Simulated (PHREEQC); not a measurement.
PHREEQC input (ion-association model, wateq4f.dat):

```
SOLUTION 1
  temp 25
  units mol/kgw
  pH 7 charge
  F 0.1006
  K 0.0002
  Si 0.0004
END
```

Output (species under 1e-08 mol/kgw left out):

```
Initial solution 1.

-----------------------------Solution composition------------------------------

	Elements           Molality       Moles

	F                 1.006e-01   1.006e-01
	K                 2.000e-04   2.000e-04
	Si                4.000e-04   4.000e-04

----------------------------Description of solution----------------------------

                                       pH  =   2.110      Charge balance
                                       pe  =   4.000
                        Activity of water  =   0.998
                 Ionic strength (mol/kgw)  =   9.074e-03
                       Mass of water (kg)  =   1.000e+00
                 Total alkalinity (eq/kg)  =  -1.004e-01
                       Temperature (°C)  =  25.00
                  Electrical balance (eq)  =  -7.392e-13
 Percent error, 100*(Cat-|An|)/(Cat+|An|)  =  -0.00
                               Iterations  =  16
                                  Total H  = 1.111112e+02
                                  Total O  = 5.550622e+01

----------------------------Distribution of species----------------------------

                                               Log       Log       Log    mole V
   Species          Molality    Activity  Molality  Activity     Gamma  cm³/mol

   H+              8.474e-03   7.766e-03    -2.072    -2.110    -0.038      0.00
   H2O             5.551e+01   9.984e-01     1.744    -0.001     0.000     18.07
F             1.006e-01
   HF              6.599e-02   6.613e-02    -1.181    -1.180     0.001     (0)
   H2F2            1.137e-02   1.140e-02    -1.944    -1.943     0.001     (0)
   F-              6.280e-03   5.678e-03    -2.202    -2.246    -0.044     (0)
   HF2-            1.593e-03   1.441e-03    -2.798    -2.841    -0.044     (0)
   SiF6-2          4.000e-04   2.717e-04    -3.398    -3.566    -0.168     (0)
K             2.000e-04
   K+              2.000e-04   1.809e-04    -3.699    -3.743    -0.044     (0)
Si            4.000e-04
   SiF6-2          4.000e-04   2.717e-04    -3.398    -3.566    -0.168     (0)

------------------------------Saturation indices-------------------------------

  Phase               SI** log IAP   log K(298 K,   1 atm)

  Chalcedony       -8.28    -11.83   -3.55  SiO2
  Cristobalite     -8.25    -11.83   -3.59  SiO2
  H2(g)           -12.22    -15.37   -3.15  H2
  H2O(g)           -1.51     -0.00    1.51  H2O
  O2(g)           -58.75    -61.64   -2.89  O2
  Quartz           -7.85    -11.83   -3.98  SiO2
  Silicagel        -8.82    -11.83   -3.02  SiO2
  SiO2(a)          -9.12    -11.83   -2.71  SiO2

**For a gas, SI = log10(fugacity). Fugacity = pressure * phi / 1 atm.
  For ideal gases, phi = 1.
```

No solid was allowed to form. Complexes and solids missing from the database can't appear. wateq4f.dat counts part of the HF as a dimer, H2F2, which phreeqc.dat doesn't know; its constant is uncertain. SiF6-2 is the database's only silicon fluoride. Rows of some solids may be left out of the saturation table. The pe isn't typed and stays at its default of 4, so the indices of metals, sulfur and redox gases mean little.
